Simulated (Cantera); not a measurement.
# Ignition delay

Mixture: C₂H₄ : O₂ : N₂ = 1 : 3.8 : 14.3 (molar parts), equivalence ratio 0.79, at 2400 Torr, adiabatic and at constant volume. Ignition delay is the time to a rise of 400 K.

Model: GRI-Mech 3.0 (53 species, 325 reactions), integrated in Cantera. GRI-Mech 3.0 was tuned for natural gas; its chemistry of ethylene as a main component is partial and can be far from experiment.

```tsv
T0 (K)	delay (ms)
1025	88.1
1100	10.0
1175	1.13
1250	0.174
1325	0.0461
1400	0.0223
```
